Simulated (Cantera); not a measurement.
Standard-state values (1 bar) from the NASA 1993 polynomials, evaluated with Cantera. Values are per mole of reaction as written; species without (g) are pure solids or liquids, kept so even where they would boil at 1 bar.

N₂O(g) + 2 Si ⇌ Si₂N₂O

| T (K) | ΔH° (kJ) | ΔS° (J/K) | ΔG° (kJ) | log10 K | condensed phases |
|---|---|---|---|---|---|
| 300 | ___ | ___ | ___ | ___ | Si(s), Si₂N₂O(s) |
| 1275 | -1021.1 | -202.5 | -762.9 | 31.25 | Si(s), Si₂N₂O(s) |
| 1375 | -1020.0 | -201.7 | -742.7 | 28.21 | Si(s), Si₂N₂O(s) |
| 1475 | ___ | ___ | ___ | ___ | Si(s), Si₂N₂O(s) |
| 1575 | -1017.8 | -200.2 | -702.5 | 23.30 | Si(s), Si₂N₂O(s) |
| 1675 | -1016.6 | -199.5 | -682.5 | 21.28 | Si(s), Si₂N₂O(s) |
| 1775 | -1115.5 | -258.0 | -657.6 | 19.35 | Si(l), Si₂N₂O(s) |
| 1875 | -1113.8 | -257.1 | -631.8 | 17.60 | Si(l), Si₂N₂O(s) |

Fill in the missing entries.


- 300, ΔH° (kJ): -1029.1
- 300, ΔS° (J/K): -211.6
- 300, ΔG° (kJ): -965.6
- 300, log10 K: 168.12
- 1475, ΔH° (kJ): -1018.9
- 1475, ΔS° (J/K): -200.9
- 1475, ΔG° (kJ): -722.6
- 1475, log10 K: 25.59
